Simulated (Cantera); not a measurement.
A Cantera script and what it prints.

```python
import numpy as np
import cantera as ct

gas_names = """
    N2O Li NO2
""".split()
cond_names = """
    Li2O(s) Li2O(L)
""".split()


def load(file, names, dense=False):
    # The tables refer to 1 bar. Condensed volumes are neglected.
    table = {s.name: s for s in ct.Species.list_from_file(file)}
    out = []
    for n in names:
        d = dict(table[n].input_data)
        d["thermo"] = dict(d["thermo"], **{"reference-pressure": 1e5})
        if dense:
            d["equation-of-state"] = {"model": "constant-volume", "density": "1e6 g/cm^3"}
        out.append(ct.Species.from_dict(d))
    return out


species = {s.name: s for s in load("nasa_gas.yaml", gas_names) + load("nasa_condensed.yaml", cond_names)}
# Each term lists the table entries of one substance; the one whose range holds T is used.
reactions = {
    'N2O(g) + 3 Li2O = 6 Li(g) + 2 NO2(g)':
        [(-1, ['N2O']), (-3, ['Li2O(s)', 'Li2O(L)']), (6, ['Li']), (2, ['NO2'])],
}


def pick(names, T):
    return next(species[n] for n in names if species[n].thermo.min_temp <= T <= species[n].thermo.max_temp)


results = []
for label, terms in reactions.items():
    print(label)
    print("     T/K   dH/kJ  dS/(J/K)   dG/kJ   log10 K")
    for T in [623, 723, 823, 923, 1023, 1123, 1223]:
        used = [(nu, pick(names, T)) for nu, names in terms]
        dH = sum(nu * s.thermo.h(T) for nu, s in used) / 1e6
        dS = sum(nu * s.thermo.s(T) for nu, s in used) / 1e3
        dG = dH - T * dS / 1e3
        logK = -dG * 1e6 / (ct.gas_constant * T * np.log(10))
        results.append((label, T, dH, dS, dG, logK, [s.name for _, s in used]))
        print(f"{T:8g} {dH:8.1f} {dS:8.1f} {dG:8.1f} {logK:8.2f}")
```

It prints:

```
N2O(g) + 3 Li2O = 6 Li(g) + 2 NO2(g)
     T/K   dH/kJ  dS/(J/K)   dG/kJ   log10 K
     623   2727.4    955.9   2131.9  -178.74
     723   2721.5    947.1   2036.7  -147.14
     823   2714.8    938.5   1942.4  -123.28
     923   2707.5    930.1   1849.0  -104.64
    1023   2698.3    922.0   1755.2   -89.62
    1123   2689.5    913.7   1663.4   -77.37
    1223   2679.9    905.6   1572.4   -67.16
```

Source: NASA polynomial tables (part measured, part estimated), evaluated in Cantera. Condensed species are held in their standard states even where they would react or evaporate.
